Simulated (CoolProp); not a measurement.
The fluid at 298.15 K and 0.00542 MPa expands adiabatically to 0.000605 MPa with isentropic efficiency 0.8. The same conditions are run with several fluids, on thermodynamics alone (safety and materials aside).

Computed with CoolProp (reference Helmholtz-energy equation of state of each fluid (tetrahydrofuran: Fiedler 2023; R13: Platzer 1990; acetone: Lemmon 2006; vinyl chloride: Thol 2022)). The equations of Platzer and Polt are older, rougher fits.

### Question
Rank tetrahydrofuran, R13, acetone, vinyl chloride by work (kJ/kg), highest first.

### Answer
acetone (65.8), vinyl chloride (58.2), tetrahydrofuran (53.1), R13 (36.2)

| fluid | final temperature (K) | final density (kg/m³) |
|---|---|---|
| tetrahydrofuran | 241.7 | 0.0217 |
| R13 | 238.1 | 0.0319 |
| acetone | 243.2 | 0.0174 |
| vinyl chloride | 223.9 | 0.0203 |
